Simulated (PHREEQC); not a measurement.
PHREEQC input (ion-association model, wateq4f.dat):

```
SOLUTION_SPECIES
  PO4-3 + 3H+ = H3PO4  # constants of phreeqc.dat
    -log_k 21.721
    -delta_h -10.1 kJ
SOLUTION 1
  temp 25
  units mol/kgw
  pH 7 charge
  B 0.0013
  P 0.14
  K 0.28
END
```

Output (species under 1e-12 mol/kgw left out):

```
Initial solution 1.

-----------------------------Solution composition------------------------------

	Elements           Molality       Moles

	B                 1.300e-03   1.300e-03
	K                 2.800e-01   2.800e-01
	P                 1.400e-01   1.400e-01

----------------------------Description of solution----------------------------

                                       pH  =   8.892      Charge balance
                                       pe  =   4.000
                        Activity of water  =   0.993
                 Ionic strength (mol/kgw)  =   3.913e-01
                       Mass of water (kg)  =   1.000e+00
                 Total alkalinity (eq/kg)  =   1.400e-01
                       Temperature (°C)  =  25.00
                  Electrical balance (eq)  =  -5.288e-16
 Percent error, 100*(Cat-|An|)/(Cat+|An|)  =  -0.00
                               Iterations  =   9
                                  Total H  = 1.111564e+02
                                  Total O  = 5.607013e+01

----------------------------Distribution of species----------------------------

                                               Log       Log       Log    mole V
   Species          Molality    Activity  Molality  Activity     Gamma  cm³/mol

   OH-             1.188e-05   7.748e-06    -4.925    -5.111    -0.186     (0)
   H+              1.660e-09   1.283e-09    -8.780    -8.892    -0.112      0.00
   H2O             5.551e+01   9.931e-01     1.744    -0.003     0.000     18.07
B             1.300e-03
   H3BO3           7.233e-04   7.915e-04    -3.141    -3.102     0.039     (0)
   H2BO3-          5.767e-04   3.550e-04    -3.239    -3.450    -0.211     (0)
K             2.800e-01
   K+              2.658e-01   1.757e-01    -0.575    -0.755    -0.180     (0)
   KHPO4-          1.420e-02   1.003e-02    -1.848    -1.999    -0.151     (0)
P             1.400e-01
   HPO4-2          1.247e-01   2.926e-02    -0.904    -1.534    -0.629     (0)
   KHPO4-          1.420e-02   1.003e-02    -1.848    -1.999    -0.151     (0)
   H2PO4-          8.567e-04   6.048e-04    -3.067    -3.218    -0.151     (0)
   PO4-3           2.681e-04   1.028e-05    -3.572    -4.988    -1.416     (0)
   H3PO4           1.044e-10   1.142e-10    -9.981    -9.942     0.039     (0)

------------------------------Saturation indices-------------------------------

  Phase               SI** log IAP   log K(298 K,   1 atm)

  H2(g)           -25.78    -28.93   -3.15  H2
  H2O(g)           -1.51     -0.00    1.51  H2O
  O2(g)           -31.63    -34.52   -2.89  O2

**For a gas, SI = log10(fugacity). Fugacity = pressure * phi / 1 atm.
  For ideal gases, phi = 1.
```

No solid was allowed to form. H3PO4, which wateq4f.dat lacks, is added to it with the constant of phreeqc.dat. Rows of some solids may be left out of the saturation table. The pe isn't typed and stays at its default of 4, so the indices of metals, sulfur and redox gases mean little.
